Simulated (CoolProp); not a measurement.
The fluid at 247.38 K and 0.0234 MPa is throttled through a valve to 0.00179 MPa with no heat exchange. The same conditions are run with several fluids, on thermodynamics alone (safety and materials aside).

Model: reference Helmholtz-energy equation of state of each fluid (sulfur dioxide: Gao 2016; R1234ze(E): Thol 2016; chloromethane (R40): Thol 2014; R1234yf: Lemmon 2022; chlorine: Thol 2021), in CoolProp.

```
fluid                temperature change (K)  final density (kg/m³)
-------------------  ----------------------  ---------------------
sulfur dioxide                         -1.6                 0.0561
R1234ze(E)                             -0.7                 0.0996
chloromethane (R40)                    -1.6                 0.0442
R1234yf                                -0.7                 0.0996
chlorine                               -1.0                 0.0620
```
